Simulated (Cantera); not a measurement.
A perfectly stirred reactor is fed with 3.53 % C₂H₆, 20.3 % O₂, 76.2 % N₂, equivalence ratio 0.61, at 1000000 Pa; it is adiabatic with a 650 K inlet, and is followed from long to short residence time, starting on the burning branch (τ in s: 0.23, 0.077, 0.026, 0.009, 0.0031, 0.0011, 0.00036, 0.00012, 4.2e-05).

Cantera simulation using GRI-Mech 3.0 (53 species, 325 reactions); the numbers are that mechanism's predictions, not measurements.

x: mole fraction; the columns are a selection and need not sum to one.

```tsv
τ (s)	T (K)	x C₂H₆	x O₂	x H₂O₂	x CH₂O	x N₂O	x NO
0.23	1989	6.34e-8	0.0771	1.66e-7	4.04e-8	7.84e-7	0.000647
0.077	1989	1.84e-7	0.0773	1.72e-7	1.15e-7	8.28e-7	0.000271
0.026	1989	5.15e-7	0.0774	1.87e-7	3.08e-7	___	0.000117
0.0090	1986	1.33e-6	0.0775	2.23e-7	7.27e-7	___	6.11e-5
0.0031	1981	3.18e-6	0.0777	2.98e-7	1.58e-6	___	3.94e-5
0.0011	1971	7.08e-6	0.0780	4.25e-7	3.30e-6	___	2.97e-5
0.00036	1951	1.65e-5	0.0789	6.44e-7	7.85e-6	3.07e-6	2.18e-5
0.00012	1912	3.98e-5	0.0809	9.80e-7	2.08e-5	2.91e-6	1.39e-5
4.2e-5	1830	0.000118	0.0862	1.58e-6	6.61e-5	___	6.25e-6
```

### Question
Complete the blanks.

### Answer

- 0.026, x N₂O: 9.51e-7
- 0.0090, x N₂O: 1.24e-6
- 0.0031, x N₂O: 1.80e-6
- 0.0011, x N₂O: 2.53e-6
- 4.2e-5, x N₂O: 2.09e-6
